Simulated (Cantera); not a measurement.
Feed: 1 mol Ti(NMe2)4, 1.3 mol H2O, at 1330 Pa.

Cantera equilibrium calculation (NASA polynomials, part measured and part estimated; ideal gas, pure solids and liquids). Candidate condensed phases: C, C6H6, C7H8, C8H18, H2O, Ti, TiC, TiN, TiO, TiO2, Ti2O3, Ti3O5, Ti4O7; 139 gas species. The feed counts by its element totals alone. TiC: taken at fixed stoichiometry. Equilibrium is a limit: real reactors are often held back by kinetics, nucleation or transport.

### Question
At 1673 K, list the 5 most abundant gas species with their mole fractions, and the condensed phases.

### Answer
H2 0.800, N2 0.120, CO 0.0783, HCN 0.000976, H 0.000882. Condensed: C(graphite) + TiC(s).
